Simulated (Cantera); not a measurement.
A perfectly stirred reactor is fed with C2H4 : O2 : N2 = 1 : 4.69 : 17.6 (molar parts), equivalence ratio 0.64, at 9.60 bar; it is adiabatic with a 725 K inlet, and is followed from long to short residence time, starting on the burning branch (τ in s: 0.45, 0.21, 0.097, 0.045, 0.021, 0.0095, 0.0044, 0.002, 0.00094, 0.00043, 0.0002, 9.3e-05, 4.3e-05).

Model: GRI-Mech 3.0 (53 species, 325 reactions), integrated in Cantera. GRI-Mech 3.0 was tuned for natural gas; its chemistry of ethylene as a main component is partial and can be far from experiment.

Task: What does this change do: C2H4 1 to 1.4 parts?

Result: 
```csv
quantity,before,after
"blow-out, bracketed by the residence times tried","burning at 43.0 µs, the shortest tried","burning at 43.0 µs, the shortest tried"
x(C2H4) at τ = 0.450 s,6.44e-8,1.77e-8
x(O2) at τ = 0.450 s,0.0693,0.0217
x(CH2CO) at τ = 0.450 s,1.98e-8,3.35e-9
x(CH4) at τ = 0.450 s,1.44e-9,7.44e-10
x(H2O2) at τ = 0.450 s,2.39e-7,4.14e-7
x(C2H4) at τ = 4.40 ms,5.28e-6,1.71e-6
x(O2) at τ = 4.40 ms,0.0722,0.0233
x(CH2CO) at τ = 4.40 ms,1.86e-6,3.46e-7
x(CH4) at τ = 4.40 ms,1.12e-7,6.95e-8
x(H2O2) at τ = 4.40 ms,2.70e-7,4.32e-7
```

Task: What does this change do: pressure from 9.60 bar to 0.820 bar?

Result: 
| quantity | before | after |
|---|---|---|
| blow-out, bracketed by the residence times tried | burning at 43.0 µs, the shortest tried | burning at 43.0 µs, the shortest tried |
| x(C2H4) at τ = 0.450 s | 6.44e-8 | 3.43e-7 |
| x(O2) at τ = 0.450 s | 0.0693 | 0.0704 |
| x(CH2CO) at τ = 0.450 s | 1.98e-8 | 1.26e-7 |
| x(CH4) at τ = 0.450 s | 1.44e-9 | 5.77e-9 |
| x(H2O2) at τ = 0.450 s | 2.39e-7 | 6.59e-8 |
| x(C2H4) at τ = 4.40 ms | 5.28e-6 | 1.25e-5 |
| x(O2) at τ = 4.40 ms | 0.0722 | 0.0739 |
| x(CH2CO) at τ = 4.40 ms | 1.86e-6 | 8.21e-6 |
| x(CH4) at τ = 4.40 ms | 1.12e-7 | 1.34e-7 |
| x(H2O2) at τ = 4.40 ms | 2.70e-7 | 9.86e-8 |

Task: What does this change do: C2H4 1 to 1.6 parts?

Result: 
| quantity | before | after |
|---|---|---|
| blow-out, bracketed by the residence times tried | burning at 43.0 µs, the shortest tried | burning at 43.0 µs, the shortest tried |
| x(C2H4) at τ = 0.450 s | 6.44e-8 | 1.47e-8 |
| x(O2) at τ = 0.450 s | 0.0693 | 0.00818 |
| x(CH2CO) at τ = 0.450 s | 1.98e-8 | 2.45e-9 |
| x(CH4) at τ = 0.450 s | 1.44e-9 | 1.16e-9 |
| x(H2O2) at τ = 0.450 s | 2.39e-7 | 3.30e-7 |
| x(C2H4) at τ = 4.40 ms | 5.28e-6 | 1.44e-6 |
| x(O2) at τ = 4.40 ms | 0.0722 | 0.00894 |
| x(CH2CO) at τ = 4.40 ms | 1.86e-6 | 2.51e-7 |
| x(CH4) at τ = 4.40 ms | 1.12e-7 | 1.08e-7 |
| x(H2O2) at τ = 4.40 ms | 2.70e-7 | 3.47e-7 |
